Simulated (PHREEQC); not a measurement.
PHREEQC input (ion-association model, wateq4f.dat):

```
SOLUTION 1
  temp 68
  units mmol/kgw
  pH 7 charge
  F 1.3
  B 7.2
  Na 3.6
END
```

Output (species under 1e-12 mol/kgw left out):

```
Initial solution 1.

-----------------------------Solution composition------------------------------

	Elements           Molality       Moles

	B                 7.200e-03   7.200e-03
	F                 1.300e-03   1.300e-03
	Na                3.600e-03   3.600e-03

----------------------------Description of solution----------------------------

                                       pH  =   8.566      Charge balance
                                       pe  =   4.000
                        Activity of water  =   1.000
                 Ionic strength (mol/kgw)  =   3.598e-03
                       Mass of water (kg)  =   1.000e+00
                 Total alkalinity (eq/kg)  =   2.300e-03
                       Temperature (°C)  =  68.00
                  Electrical balance (eq)  =  -3.060e-16
 Percent error, 100*(Cat-|An|)/(Cat+|An|)  =  -0.00
                               Iterations  =   8
                                  Total H  = 1.110318e+02
                                  Total O  = 5.552787e+01

----------------------------Distribution of species----------------------------

                                               Log       Log       Log    mole V
   Species          Molality    Activity  Molality  Activity     Gamma  cm³/mol

   OH-             5.534e-05   5.152e-05    -4.257    -4.288    -0.031     (0)
   H+              2.896e-09   2.714e-09    -8.538    -8.566    -0.028      0.00
   H2O             5.551e+01   9.998e-01     1.744    -0.000     0.000     18.40
B             7.200e-03
   H3BO3           4.952e-03   4.956e-03    -2.305    -2.305     0.000     (0)
   H2BO3-          2.245e-03   2.087e-03    -2.649    -2.681    -0.032     (0)
   BF(OH)3-        3.789e-06   3.522e-06    -5.421    -5.453    -0.032     (0)
   BF2(OH)2-       1.263e-09   1.174e-09    -8.899    -8.930    -0.032     (0)
F             1.300e-03
   F-              1.294e-03   1.204e-03    -2.888    -2.919    -0.031     (0)
   BF(OH)3-        3.789e-06   3.522e-06    -5.421    -5.453    -0.032     (0)
   NaF             2.322e-06   2.324e-06    -5.634    -5.634     0.000     (0)
   HF              1.128e-08   1.129e-08    -7.948    -7.947     0.000     (0)
   BF2(OH)2-       1.263e-09   1.174e-09    -8.899    -8.930    -0.032     (0)
   HF2-            6.406e-11   5.962e-11   -10.193   -10.225    -0.031     (0)
Na            3.600e-03
   Na+             3.598e-03   3.353e-03    -2.444    -2.475    -0.031     (0)
   NaF             2.322e-06   2.324e-06    -5.634    -5.634     0.000     (0)

------------------------------Saturation indices-------------------------------

  Phase               SI** log IAP   log K(341 K,   1 atm)

  H2(g)           -25.13    -28.45   -3.31  H2
  H2O(g)           -0.54     -0.00    0.54  H2O
  O2(g)           -20.28    -23.36   -3.08  O2

**For a gas, SI = log10(fugacity). Fugacity = pressure * phi / 1 atm.
  For ideal gases, phi = 1.
```

No solid was allowed to form. At this temperature some constants are extrapolated from 25 °C, and those without enthalpy data are left unchanged. Real BF4- forms and hydrolyses slowly; the run takes it at equilibrium. Rows of some solids may be left out of the saturation table. The pe isn't typed and stays at its default of 4, so the indices of metals, sulfur and redox gases mean little. Solids whose constants lack an enthalpy keep their 25 °C log K in the table.
